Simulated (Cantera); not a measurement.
Input: 1 mol CHF3, 0.094 mol CH4, 0.23 mol H2, held at 1575 K and 60.0 mbar.

These are equilibrium values from Cantera (NASA tables, ideal gas, pure condensed phases), not measurements of a reactor. Candidate condensed phases: C, C6H6, C7H8, C8H18; 95 gas species. Gases not in the tables: C2F6 and larger saturated fluorocarbons. Rates play no part.

Base state: HF 0.863, CF4 0.137, CF2 0.000187, CF3 3.38e-5, F 3.31e-5 (mole fractions); condensed: C(graphite).

Problem. What changes in the equilibrium state with this change: H2 from 0.23 to 2.2 mol?

Solution. 
```tsv
species	before	after
HF	0.863	0.684
H2	4.13e-8	0.316
H	3.45e-8	9.54e-5
CF4	0.137	<1e-9
CF2	0.000187	<1e-9
CF3	3.38e-5	<1e-9
C(graphite), mol	0.803	1.09
```

Problem. What changes in the equilibrium state with this change: CHF3 replaced by CH3F?

Solution. 
```tsv
species	before	after
H2	4.13e-8	0.586
HF	0.863	0.414
H	3.45e-8	0.000130
CF4	0.137	<1e-9
CF2	0.000187	<1e-9
CH4	<1e-9	3.75e-5
CF3	3.38e-5	<1e-9
C(graphite), mol	0.803	1.09
```

Problem. What changes in the equilibrium state with this change: temperature from 1575 K to 3225 K?

Solution. 
```tsv
species	before	after
HF	0.863	0.541
F	3.31e-5	0.306
CF	1.04e-8	0.0545
CF4	0.137	2.96e-7
C3	<1e-9	0.0481
H	3.45e-8	0.0241
CF2	0.000187	0.0121
C	<1e-9	0.00618
C2	<1e-9	0.00511
C5	<1e-9	0.00166
C2H	<1e-9	0.000636
C(graphite), mol	0.803	0.322
```
